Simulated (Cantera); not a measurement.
Input: 1 mol c-C4F8, 0.035 mol Si, held at 2525 K and 570 Torr.

These are equilibrium values from Cantera (NASA tables, ideal gas, pure condensed phases), not measurements of a reactor. Candidate condensed phases: C, Si, SiC; 23 gas species. The feed counts by its element totals alone. The tables' values for C2F4, SiF3 are old estimates; treat these amounts as uncertain. Gases not in the tables: C2F6 and larger saturated fluorocarbons. Rates play no part.

Base state: CF4 0.587, CF2 0.299, F 0.0641, CF3 0.0342, SiF4 0.0138, CF 0.00226, C2F4 0.000111, C2F2 3.38e-5 (mole fractions); condensed: C(graphite).

### Question
What changes in the equilibrium state with this change: Si from 0.035 to 1.5 mol?

### Answer
```
species             before    after
----------------  --------  -------
SiF4                0.0138    0.668
CF2                  0.299    0.142
CF4                  0.587    0.132
CF3                 0.0342   0.0112
F                   0.0641   0.0442
SiF3               1.73e-5  0.00121
C2F4              0.000111  2.50e-5
C2F2               3.38e-5  1.61e-5
CF                 0.00226  0.00156
C(graphite), mol      1.67     3.36
```
The tables' values for SiF3, C2F4 are old estimates; treat these amounts as uncertain.
